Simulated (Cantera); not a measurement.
Stirred combustor or abatement burner

A perfectly stirred reactor is fed with CH₄ : O₂ : N₂ = 1 : 3.7 : 13.9 (molar parts), equivalence ratio 0.54, at 290000 Pa; it is adiabatic with a 700 K inlet, and is followed from long to short residence time, starting on the burning branch (τ in s: 0.11, 0.049, 0.022, 0.01, 0.0047, 0.0022, 0.00099, 0.00046, 0.00021, 9.6e-05, 4.4e-05).

Cantera simulation using GRI-Mech 3.0 (53 species, 325 reactions); the numbers are that mechanism's predictions, not measurements.

```csv
τ (s),T (K),x CH₄,x O₂,x O,x H₂O₂,x CH₂O
0.11,1878,4.36e-6,0.0912,6.47e-5,8.14e-8,4.71e-7
0.049,1876,8.28e-6,0.0912,8.60e-5,9.61e-8,9.16e-7
0.022,1874,1.48e-5,0.0912,0.000125,1.21e-7,1.69e-6
0.010,1870,2.53e-5,0.0913,0.000193,1.60e-7,3.02e-6
0.0047,1864,4.17e-5,0.0914,0.000299,2.13e-7,5.17e-6
0.0022,1854,6.87e-5,0.0916,0.000467,2.86e-7,8.85e-6
0.00099,1839,0.000118,0.0921,0.000736,3.91e-7,1.55e-5
0.00046,1815,0.000203,0.0930,0.00110,5.29e-7,2.70e-5
0.00021,1776,0.000380,0.0949,0.00152,7.29e-7,4.93e-5
9.6e-5,1710,0.000860,0.0991,0.00171,1.05e-6,0.000102
4.4e-5,700,0.0538,0.199,<1e-12,<1e-12,<1e-12
```
x: mole fraction; the columns are a selection and need not sum to one.
